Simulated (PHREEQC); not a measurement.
A solution holds 0.03 mol/kgw HF, 0.42 mol/kgw NaF and 0.00021 mol/kgw H3PO4, at 25 °C. It is in equilibrium with CO2 at log p = -2 (atm). Otherwise closed; pH follows from the charge balance.

Model: ion-association model, wateq4f.dat, run in PHREEQC.

```csv
quantity,before,after
pH,4.45,4.30
ionic strength (mol/kgw),0.385,0.0414
Na+ (mol/kgw),0.385,0.0413
F- (mol/kgw),0.367,0.0410
NaF (mol/kgw),0.0348,0.000663
HF2- (mol/kgw),0.0178,0.000402
SI of Nahcolite (NaHCO3),-5.38,-6.44
SI of Natron (Na2CO3:10H2O),-11.12,-13.18
```

Problem. What was changed between the two runs?
A) temperature from 25 to 30 °C
B) H3PO4 left out
C) diluted 5-fold with water
D) HF left out
E) diluted 10-fold with water

Solution. E, diluted 10-fold with water

Precipitation was switched off in this run. H3PO4, which wateq4f.dat lacks, is added to it with the constant of phreeqc.dat.
